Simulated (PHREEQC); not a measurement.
Part of a PHREEQC output (ion-association model, phreeqc.dat) (species under 1e-09 mol/kgw left out):

```
Initial solution 1.

-----------------------------Solution composition------------------------------

	Elements           Molality       Moles

	C(4)              1.339e-03   1.339e-03  Equilibrium with CO2(g)
	Na                7.000e-03   7.000e-03
	S(6)              3.000e-03   3.000e-03

----------------------------Description of solution----------------------------

                                       pH  =   6.775      Charge balance
                                       pe  =   4.000
    Specific Conductance (µS/cm,  25°C)  = 774
                        Density (g/cm³)  =   0.99750
                               Volume (L)  =   1.00304
                        Activity of water  =   1.000
                 Ionic strength (mol/kgw)  =   9.861e-03
                       Mass of water (kg)  =   1.000e+00
                 Total alkalinity (eq/kg)  =   1.000e-03
                       Total CO2 (mol/kg)  =   1.339e-03
                       Temperature (°C)  =  25.00
                  Electrical balance (eq)  =  -4.677e-11
 Percent error, 100*(Cat-|An|)/(Cat+|An|)  =  -0.00
                               Iterations  =   3
                                  Total H  = 1.110134e+02
                                  Total O  = 5.552189e+01

----------------------------Distribution of species----------------------------

                                               Log       Log       Log    mole V
   Species          Molality    Activity  Molality  Activity     Gamma  cm³/mol

   H+              1.835e-07   1.677e-07    -6.736    -6.775    -0.039      0.00
   OH-             6.699e-08   6.034e-08    -7.174    -7.219    -0.045     -4.03
   H2O             5.551e+01   9.998e-01     1.744    -0.000     0.000     18.07
C(4)          1.339e-03
   HCO3-           9.962e-04   9.021e-04    -3.002    -3.045    -0.043     24.77
   CO2             3.395e-04   3.403e-04    -3.469    -3.468     0.001     34.43
   NaHCO3          3.170e-06   3.177e-06    -5.499    -5.498     0.001      1.80
   CO3-2           3.750e-07   2.522e-07    -6.426    -6.598    -0.172     -5.01
   NaCO3-          3.260e-08   2.942e-08    -7.487    -7.531    -0.045     -0.92
   (CO2)2          2.120e-09   2.125e-09    -8.674    -8.673     0.001     68.87
Na            7.000e-03
   Na+             6.929e-03   6.263e-03    -2.159    -2.203    -0.044     -1.38
   NaSO4-          6.799e-05   6.157e-05    -4.168    -4.211    -0.043     14.32
   NaHCO3          3.170e-06   3.177e-06    -5.499    -5.498     0.001      1.80
   NaCO3-          3.260e-08   2.942e-08    -7.487    -7.531    -0.045     -0.92
S(6)          3.000e-03
   SO4-2           2.932e-03   1.961e-03    -2.533    -2.707    -0.175     14.77
   NaSO4-          6.799e-05   6.157e-05    -4.168    -4.211    -0.043     14.32
   HSO4-           3.544e-08   3.199e-08    -7.450    -7.495    -0.045     40.34

------------------------------Saturation indices-------------------------------

  Phase               SI** log IAP   log K(298 K,   1 atm)

  CO2(g)           -2.00     -3.47   -1.47  CO2	 Pressure   0.0 atm, phi 1.000
  H2(g)           -21.60    -24.70   -3.10  H2
  H2O(g)           -1.50     -0.00    1.50  H2O
  O2(g)           -40.09    -42.98   -2.89  O2

**For a gas, SI = log10(fugacity). Fugacity = pressure * phi / 1 atm.
  For ideal gases, phi = 1.
```

Question: What share of the S does its main species hold, and what mean charge does dissolved S carry?

Answer: SO4-2 holds 98 % of the S; over all its species the charge per S is -1.98.

Precipitation was switched off in this run. Species that the database lacks are ignored. Rows of some solids may be left out of the saturation table. The pe isn't typed and stays at its default of 4, so the indices of metals, sulfur and redox gases mean little.
